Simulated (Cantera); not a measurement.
Feed: 1 mol Cu, 1.2 mol NH3, 0.42 mol CO, at 1548 K and 13300 Pa.

Method: chemical equilibrium by Gibbs-energy minimisation in Cantera with the NASA 1993 tables (ideal gas, pure condensed phases). Candidate condensed phases: C, C6H6, C7H8, C8H18, Cu, CuO, Cu(OH)2, Cu2O, H2O; 139 gas species. Rates play no part.

Base state: H2 0.638, N2 0.213, CO 0.149, Cu 0.000135, H2O 9.78e-5, HCN 8.60e-5, H 6.74e-5, CH4 1.77e-5 (mole fractions); condensed: Cu(l).

### Question
What changes in the equilibrium state with this change: temperature from 1548 K to 925 K?

### Answer
```tsv
species	before	after
H2	0.638	0.621
N2	0.213	0.220
CO	0.149	0.126
H2O	9.78e-5	0.0155
CH4	1.77e-5	0.0117
Cu	0.000135	<1e-9
H	6.74e-5	<1e-9
CO2	8.18e-6	0.00634
Cu(l), mol	1.000	0
C(graphite), mol	0	0.0277
Cu(s), mol	0	1.00
```
